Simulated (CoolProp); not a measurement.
The fluid at 427.74 K and 2.95 MPa expands adiabatically to 0.221 MPa with isentropic efficiency 1. The same conditions are run with several fluids, on thermodynamics alone (safety and materials aside).

Values from CoolProp's reference Helmholtz-energy equation of state of each fluid (R22: Kamei 1995; hydrogen chloride: Thol 2018; R1234ze(Z): Akasaka 2019; n-butane: Bücker 2006; chlorine: Thol 2021).

Q: Rank R22, hydrogen chloride, R1234ze(Z), n-butane, chlorine by work (kJ/kg), highest first.

A: hydrogen chloride (169), n-butane (119), chlorine (87.4), R22 (81.9), R1234ze(Z) (56.8)

```tsv
fluid	final temperature (K)	final phase	final density (kg/m³)
R22	290.8	gas	8.19
hydrogen chloride	204.2	gas	4.99
R1234ze(Z)	325.5	gas	9.95
n-butane	337.0	gas	4.80
chlorine	258.5	two-phase, vapour fraction 0.924	8.26
```
